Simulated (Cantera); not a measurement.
Input (Python, Cantera) and output of one run.

```python
import numpy as np
import cantera as ct

gas_names = """
    C CCL CCL2 CCL3 CCL4 CH CHCL CHCL3 CH2 CH2CL2 CH3 CH3CL CH4 C2 C2CL2 C2CL4 C2CL6 C2H C2HCL
    C2H2,acetylene C2H2,vinylidene C2H3,vinyl C2H4 C2H5 C2H6 C3 C3H3,propargyl C3H4,allene C3H4,propyne
    C3H4,cyclo- C3H5,allyl C3H6,propylene C3H6,cyclo- C3H7,n-propyl C3H7,i-propyl C3H8 C4 C4H2
    C4H4,1,3-cyclo- C4H6,butadiene C4H6,2-butyne C4H6,cyclo- C4H8,1-butene C4H8,cis2-buten
    C4H8,tr2-butene C4H8,isobutene C4H8,cyclo- C4H9,n-butyl C4H9,i-butyl C4H9,s-butyl C4H9,t-butyl
    C4H10,isobutane C4H10,n-butane C5 C5H6,1,3cyclo- C5H8,cyclo- C5H10,1-pentene C5H10,cyclo-
    C5H11,pentyl C5H11,t-pentyl C5H12,n-pentane C5H12,i-pentane CH3C(CH3)2CH3 C6H2 C6H5,phenyl C6H6
    C6H10,cyclo- C6H12,1-hexene C6H12,cyclo- C6H13,n-hexyl C7H7,benzyl C7H8 C7H14,1-heptene
    C7H15,n-heptyl C7H16,n-heptane C8H8,styrene C8H10,ethylbenz C8H16,1-octene C8H17,n-octyl
    C8H18,isooctane C8H18,n-octane C9H19,n-nonyl C10H8,naphthale C10H21,n-decyl C12H9,o-bipheny
    C12H10,bipheny CL CL2 H HCL H2 Si SiC SiC2 SiC4H12 SiCL SiCL2 SiCL3 SiCL4 SiH SiHCL3 SiH2 SiH2CL2
    SiH3 SiH3CL SiH4 Si2 Si2C Si3
""".split()
cond_names = """
    C(gr) C6H6(L) C7H8(L) C8H18(L),n-octa Si(cr) Si(L) SiC(b)
""".split()


def load(file, names, dense=False):
    # The tables refer to 1 bar. Condensed volumes are neglected.
    table = {s.name: s for s in ct.Species.list_from_file(file)}
    out = []
    for n in names:
        d = dict(table[n].input_data)
        d["thermo"] = dict(d["thermo"], **{"reference-pressure": 1e5})
        if dense:
            d["equation-of-state"] = {"model": "constant-volume", "density": "1e6 g/cm^3"}
        out.append(ct.Species.from_dict(d))
    return out


gas = ct.Solution(thermo="ideal-gas", species=load("nasa_gas.yaml", gas_names))
cond = {s.name: ct.Solution(thermo="fixed-stoichiometry", species=[s], name=s.name)
        for s in load("nasa_condensed.yaml", cond_names, dense=True)}
atoms = {
    'SiHCl3': {'Si': 1, 'H': 1, 'CL': 3},
    'C2H2': {'C': 2, 'H': 2},
    'H2': {'H': 2},
}
top_T = {'C(gr)': 4500, 'SiC(b)': 3050}  # K; cautious upper limits of use, not melting points


def equilibrate(T, P, feed):
    n = {}
    for name, mol in feed.items():
        for a, k in atoms[name].items():
            n[a] = n.get(a, 0.0) + k * mol
    gas.TPX = T, P, n
    mass = sum(n.values()) * gas.mean_molecular_weight
    gas.equilibrate("TP")
    valid = [c for c in cond.values() if c.min_temp <= T <= top_T.get(c.name, c.max_temp)]
    mix = ct.Mixture([(gas, mass / gas.mean_molecular_weight)] + [(c, 0.0) for c in valid])
    mix.T, mix.P = T, P
    mix.equilibrate("TP", solver="vcs", rtol=1e-11, max_steps=5000)
    return mix


results = []
feed = {'SiHCl3': 1, 'C2H2': 0.95, 'H2': 20}  # mol
P = 1900  # Pa
for T in [1973, 2023, 2073, 2123, 2173, 2223, 2273, 2323, 2373, 2423, 2473, 2523]:
    mix = equilibrate(T, P, feed)
    results.append((T, P, feed, dict(zip(mix.species_names, mix.species_moles))))

top = {s: max(r[3][s] / sum(r[3][g] for g in gas_names) for r in results) for s in gas_names}
cols = sorted((s for s in top if top[s] > 0.001), key=lambda s: -top[s])[:7]
seen = [c for c in cond_names if any(r[3].get(c, 0) > 1e-12 for r in results)]
print("log10 of partial pressures in bar; condensed amounts in mol")
print(f"{'T/K':>10s}" + "".join(f"{s[:9]:>10s}" for s in cols + seen))
for T, P, feed, n in results:
    ng = sum(n[g] for g in gas_names)
    print(f"{T:10.4g}" + "".join(f"{np.log10(max(n[s] / ng * P / 1e5, 1e-99)):10.3f}" for s in cols)
          + "".join(f"{n.get(c, 0):10.4g}" for c in seen))
```

Output:

```
log10 of partial pressures in bar; condensed amounts in mol
       T/K        H2         H       HCL        Si        CL C2H2,acet      SiC2     C(gr)    SiC(b)
      1973    -1.786    -3.763    -2.626    -5.806    -4.729    -4.979    -7.244    0.9287    0.9454
      2023    -1.787    -3.615    -2.630    -5.469    -4.587    -4.836    -6.806     0.928    0.9357
      2073    -1.790    -3.475    -2.635    -5.149    -4.452    -4.701    -6.390    0.9273    0.9226
      2123    -1.793    -3.342    -2.642    -4.845    -4.325    -4.574    -5.994     0.928     0.903
      2173    -1.797    -3.215    -2.649    -4.554    -4.204    -4.454    -5.616    0.9333    0.8717
      2223    -1.803    -3.095    -2.659    -4.277    -4.090    -4.340    -5.256    0.9486    0.8193
      2273    -1.811    -2.981    -2.671    -4.012    -3.983    -4.235    -4.913    0.9838    0.7289
      2323    -1.822    -2.874    -2.687    -3.758    -3.883    -4.137    -4.584     1.055    0.5709
      2373    -1.836    -2.773    -2.707    -3.516    -3.790    -4.047    -4.270     1.191    0.2926
      2423    -1.854    -2.678    -2.726    -3.353    -3.698    -3.965    -4.038     1.303         0
      2473    -1.870    -2.587    -2.735    -3.335    -3.602    -3.886    -3.955     1.193         0
      2523    -1.889    -2.501    -2.750    -3.328    -3.513    -3.814    -3.885     1.066         0
```

These are equilibrium values from Cantera (NASA tables, ideal gas, pure condensed phases), not measurements of a reactor. The tables' values for SiCl, SiCl3 are old estimates; treat these amounts as uncertain. Gases not in the tables: Si2H6 and higher silanes.
